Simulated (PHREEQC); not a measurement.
0.041 g of hydrous ferric oxide (600 m²/g; 0.2 weak and 0.005 strong sites per Fe, Dzombak-Morel constants, diffuse double layer) in 1 kg of water with 0.05 mol/kgw of an inert sodium salt and 0.0012 mmol/kgw PbCl2, 0.012 mmol/kgw NaAsO2 and 0.027 mmol/kgw MnCl2, at 25 °C; the pH is set by adding NaOH or the inert anion's acid. No oxygen is let in. The system is closed to CO2. Nothing may precipitate in this run.

The numbers come from PHREEQC with the ion-association model, wateq4f.dat.

Question: Predict Mn sorbed (%) at pH = 5, 6.5, 7.5.

Answer: 
```csv
pH,Mn sorbed (%)
5,0.0
6.5,1.6
7.5,11.0
```
